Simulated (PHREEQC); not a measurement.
A solution holds 0.0175 mol Al(NO3)3, 0.0365 mol ZnCl2, 0.00065 mol ZnSO4 and 0.05 mol Zn(NO3)2 per kg of water, at 25 °C. Closed to the air; pH follows from the charge balance.

The numbers come from PHREEQC with the ion-association model, phreeqc.dat.

Give the saturation index SI = log(IAP/K) of Zn(OH)2(e) (Zn(OH)2), Al(OH)3(a) (Al(OH)3), Gibbsite (Al(OH)3), before anything precipitates. Which could form?

Zn(OH)2(e) -5.92; Al(OH)3(a) -2.65; Gibbsite +0.04. Supersaturated: Gibbsite. (pH 3.64.)
